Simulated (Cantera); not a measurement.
Mixture: C2H4 : O2 : N2 = 1 : 1.76 : 4.76 (molar parts), equivalence ratio 1.7, at 750 Torr, adiabatic and at constant pressure. Ignition delay is the time to a rise of 400 K.

Computed with Cantera and GRI-Mech 3.0 (53 species, 325 reactions). GRI-Mech 3.0 was tuned for natural gas; its chemistry of ethylene as a main component is partial and can be far from experiment. Where the delays flatten at high temperature, the 400 K rule measures the pace of heat release, not the induction time.

Q: Predict: delay at 1150 K; delay at 1250 K; delay at 1350 K; delay at 1450 K; delay at 1550 K; apparent activation energy between 1500 and 1600 K.

A: 
```json
{
 "delay at 1150 K": "1.79 ms",
 "delay at 1250 K": "0.180 ms",
 "delay at 1350 K": "57.5 µs",
 "delay at 1450 K": "30.4 µs",
 "delay at 1550 K": "19.3 µs",
 "apparent activation energy between 1500 and 1600 K": "79 kJ/mol"
}
```
